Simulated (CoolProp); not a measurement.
A single-stage vapour-compression cycle with the fluid: evaporating at 285.15 K (dew point), condensing at 352.15 K (bubble point), superheat 0 K, subcooling 8 K, compressor efficiency 0.65, no pressure losses. The same conditions are run with several fluids, on thermodynamics alone (safety and materials aside).

Model: reference Helmholtz-energy equation of state of each fluid (acetone: Lemmon 2006; R1234ze(E): Thol 2016; R1234yf: Lemmon 2022; R142b: Lemmon 2006; R123: Younglove 1994; R227EA: Lemmon 2016), in CoolProp.

Task: Rank acetone, R1234ze(E), R1234yf, R142b, R123, R227EA by cooling COP, highest first.

Result: acetone (2.38), R123 (2.18), R142b (2.07), R1234ze(E) (1.80), R1234yf (1.57), R227EA (1.45)

| fluid | pressure ratio | discharge temperature (K) | refrigerating effect (kJ/kg) | volumetric capacity (kJ/m³) |
|---|---|---|---|---|
| acetone | 12.3 | 411.4 | 418 | 177 |
| R1234ze(E) | 5.96 | 363.1 | 90.4 | 1590 |
| R1234yf | 5.30 | 360.4 | 67.8 | 1750 |
| R142b | 6.09 | 372.0 | 130 | 1310 |
| R123 | 8.68 | 368.3 | 115 | 420 |
| R227EA | 6.07 | 352.2 | 45.1 | 1080 |

The compression ends wet for: R227EA.
